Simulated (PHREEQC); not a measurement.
Dissolve 0.083 mol Na2CO3 and 0.79 mol KCl per kg of water at 25 °C. Closed to the air; pH follows from the charge balance.

Model: Pitzer model, pitzer.dat, run in PHREEQC.

Task: Give the saturation index SI = log(IAP/K) of Natron (Na2CO3:10H2O), Kalicinite (KHCO3), Sylvite (KCl), Nahcolite (NaHCO3), Halite (NaCl), before anything precipitates. Which could form?

Result: Natron -3.28; Kalicinite -3.59; Sylvite -1.55; Nahcolite -3.44; Halite -2.89. All of them are undersaturated. (pH 11.19.)

In brines, pH and single-ion activities rest on the MacInnes convention.
